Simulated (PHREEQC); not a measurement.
Predominance of As at 25 °C: total As 0.0005 mol/kgw, F 0.0093, in an inert sodium salt; pH is set by adding NaOH or an inert acid, and the ionic strength runs from 0.13 to 0.28 mol/kgw over the map. No CO2 enters from the air. The second axis is pe, inside the stability field of water, with full redox equilibrium. Only these solids could form: Arsenolite, As_native.  Each point names the form that holds most of the As.

Equilibrium calculation in PHREEQC: ion-association model, wateq4f.dat.

### Question
At pe = 15.5, how does the predominant form change with pH (grid from 1 to 4, step 1)?

### Answer
H3AsO4 (aq) at pH 1 to 2; H2AsO4- at pH 3 to 4.

### Question
At pe = -2.5, how does the predominant form change with pH (grid from 3 to 13, step 1)?

### Answer
As_native (solid) at pH 3 to 5; H3AsO3 (aq) at pH 6 to 8; HAsO4-2 at pH 9 to 11; AsO4-3 at pH 12 to 13.

Phases and species missing from the database can't appear, and slow reactions may keep a real system off this map.
